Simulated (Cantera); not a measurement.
Feed: 1 mol SrF2, 28 mol H2, 0.19 mol N2, held at 975 °C and 0.110 Pa.

Cantera equilibrium calculation (NASA polynomials, part measured and part estimated; ideal gas, pure solids and liquids). Candidate condensed phases: Sr, SrF2; 24 gas species. Equilibrium is a limit: real reactors are often held back by kinetics, nucleation or transport.

Base state: H2 0.986, N2 0.00670, HF 0.00283, SrF2 0.00189, SrF 0.00182, Sr 0.000506, H 0.000442 (mole fractions); condensed: SrF2(s).

### Question
What changes in the equilibrium state with this change: temperature from 975 °C to 1127 °C?

### Answer
| species | before | after |
|---|---|---|
| H2 | 0.986 | 0.934 |
| HF | 0.00283 | 0.0217 |
| SrF2 | 0.00189 | 0.0157 |
| SrF | 0.00182 | 0.0145 |
| H | 0.000442 | 0.00448 |
| Sr | 0.000506 | 0.00356 |
| N2 | 0.00670 | 0.00642 |
| SrF2(s), mol | 0.880 | 0 |
